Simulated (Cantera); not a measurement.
Equilibrium for silicon carbide growth: SiH₂Cl₂ + C₂H₂ + H₂

Charge: 1 mol SiH₂Cl₂, a varied amount of C₂H₂, 920 mol H₂, at 0.00133 bar.

Cantera equilibrium calculation (NASA polynomials, part measured and part estimated; ideal gas, pure solids and liquids). Candidate condensed phases: C, C₆H₆, C₇H₈, C₈H₁₈, Si, SiC; 109 gas species. The tables' values for SiCl₃ are old estimates. Equilibrium is a limit: real reactors are often held back by kinetics, nucleation or transport.

Stable condensed phases:

```
T in K \ n(C₂H₂) in mol
         0.015 0.022 0.032 0.045 0.065 0.093  0.13  0.19  0.27  0.39  0.56
   2050      A     A     A     A     A     A     A     A     A     A     A
   2025      A     A     A     A     A     A     A     A     A     A     A
   2000      A     A     A     A     A     A     A     A     A     A     A
   1975      A     A     A     A     A     A     A     A     A     A     A
   1950      A     A     A     A     A     A     A     A     A     B     B
   1925      A     A     A     A     A     A     A     B     B     B     B
   1900      A     A     A     A     B     B     B     B     B     B     B
   1875      A     A     B     B     B     B     B     B     B     B     B
   1850      B     B     B     B     B     B     B     B     B     B     B
   1825      B     B     B     B     B     B     B     B     B     B     B
```

A: gas only; B: SiC.
